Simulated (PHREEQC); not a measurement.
Part of a PHREEQC output (ion-association model, phreeqc.dat) (species under 1e-09 mol/kgw left out):

```
Initial solution 1.

-----------------------------Solution composition------------------------------

	Elements           Molality       Moles

	Cl                3.200e-02   3.200e-02
	Cu(2)             2.300e-01   2.300e-01
	K                 3.200e-02   3.200e-02
	N(5)              4.100e-04   4.100e-04
	S(6)              2.300e-01   2.300e-01

----------------------------Description of solution----------------------------

                                       pH  =   3.962      Charge balance
                                       pe  =   4.000
    Specific Conductance (µS/cm,  65°C)  = 34746
                        Density (g/cm³)  =   1.01674
                               Volume (L)  =   1.02202
                        Activity of water  =   0.993
                 Ionic strength (mol/kgw)  =   4.542e-01
                       Mass of water (kg)  =   1.000e+00
                 Total alkalinity (eq/kg)  =  -4.100e-04
                       Temperature (°C)  =  65.00
                  Electrical balance (eq)  =   2.364e-13
 Percent error, 100*(Cat-|An|)/(Cat+|An|)  =   0.00
                               Iterations  =  11
                                  Total H  = 1.110140e+02
                                  Total O  = 5.642800e+01

----------------------------Distribution of species----------------------------

                                               Log       Log       Log    mole V
   Species          Molality    Activity  Molality  Activity     Gamma  cm³/mol

   H+              1.449e-04   1.093e-04    -3.839    -3.962    -0.123      0.00
   OH-             1.843e-09   1.143e-09    -8.734    -8.942    -0.208     -2.70
   H2O             5.551e+01   9.933e-01     1.744    -0.003     0.000     18.37
Cl            3.200e-02
   Cl-             2.332e-02   1.483e-02    -1.632    -1.829    -0.197     18.74
   CuCl+           8.569e-03   5.465e-03    -2.067    -2.262    -0.195     -4.52
   CuCl2           5.739e-05   6.372e-05    -4.241    -4.196     0.045     60.47
   CuCl3-          9.819e-09   6.262e-09    -8.008    -8.203    -0.195     (0)
Cu(2)         2.300e-01
   CuSO4           1.166e-01   1.295e-01    -0.933    -0.888     0.045     16.25
   Cu+2            1.042e-01   2.435e-02    -0.982    -1.613    -0.631    -26.02
   CuCl+           8.569e-03   5.465e-03    -2.067    -2.262    -0.195     -4.52
   Cu2(OH)2+2      2.754e-04   7.113e-05    -3.560    -4.148    -0.588     (0)
   CuCl2           5.739e-05   6.372e-05    -4.241    -4.196     0.045     60.47
   CuOH+           3.471e-06   2.214e-06    -5.460    -5.655    -0.195     (0)
   Cu(OH)2         3.787e-08   4.205e-08    -7.422    -7.376     0.045     (0)
   CuCl3-          9.819e-09   6.262e-09    -8.008    -8.203    -0.195     (0)
K             3.200e-02
   K+              2.569e-02   1.618e-02    -1.590    -1.791    -0.201     10.38
   KSO4-           6.312e-03   4.292e-03    -2.200    -2.367    -0.167     35.07
N(5)          4.100e-04
   NO3-            4.100e-04   2.461e-04    -3.387    -3.609    -0.222     32.45
S(6)          2.300e-01
   CuSO4           1.166e-01   1.295e-01    -0.933    -0.888     0.045     16.25
   SO4-2           1.063e-01   2.041e-02    -0.974    -1.690    -0.717     19.40
   KSO4-           6.312e-03   4.292e-03    -2.200    -2.367    -0.167     35.07
   HSO4-           8.195e-04   5.842e-04    -3.086    -3.233    -0.147     42.21

------------------------------Saturation indices-------------------------------

  Phase               SI** log IAP   log K(338 K,   1 atm)

  H2(g)           -16.09    -19.23   -3.14  H2
  H2O(g)           -0.61     -0.00    0.61  H2O
  O2(g)           -39.47    -42.55   -3.08  O2
  Sylvite          -4.70     -3.62    1.08  KCl

**For a gas, SI = log10(fugacity). Fugacity = pressure * phi / 1 atm.
  For ideal gases, phi = 1.
```

Problem. What share of the K does its main species hold, and what mean charge does dissolved K carry?

Solution. K+ holds 80 % of the K; over all its species the charge per K is 0.61.

Precipitation was switched off in this run. Away from 25 °C the constants follow the database's enthalpies or fits; those with neither stay at their 25 °C values. Rows of some solids may be left out of the saturation table. The pe isn't typed and stays at its default of 4, so the indices of metals, sulfur and redox gases mean little. Solids whose constants lack an enthalpy keep their 25 °C log K in the table.
